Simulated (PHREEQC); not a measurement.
Consider water at 48 °C with 0.001 mol/kgw NaHCO3, 0.0016 mol/kgw Na2B4O7 and 0.016 mol/kgw LiCl. Closed to the air; pH follows from the charge balance.

Equilibrium calculation in PHREEQC: ion-association model, wateq4f.dat.

Each row changes one thing in this solution. No solid was allowed to form.

```
case                                           pH  ionic strength (mol/kgw)  H3BO3 (mol/kgw)  H2BO3- (mol/kgw)
-------------------------------------------  ----  ------------------------  ---------------  ----------------
as made                                      8.96                    0.0203          0.00334           0.00306
Na2B4O7 from 0.0016 to 0.00144 mol/kgw       8.96                    0.0199          0.00302           0.00274
0.00056 mol/kgw HCl added                    8.82                    0.0203          0.00386           0.00254
LiCl from 0.016 to 0.16 mol/kgw              8.85                     0.164          0.00335           0.00305
LiCl replaced by LiI at the same molality    8.96                    0.0203          0.00334           0.00306
NaHCO3 left out                              8.99                    0.0192          0.00325           0.00315
NaHCO3 replaced by CO2 at the same molality  8.70                    0.0192          0.00428           0.00213
```

Constants without temperature data keep their 25 °C values here.
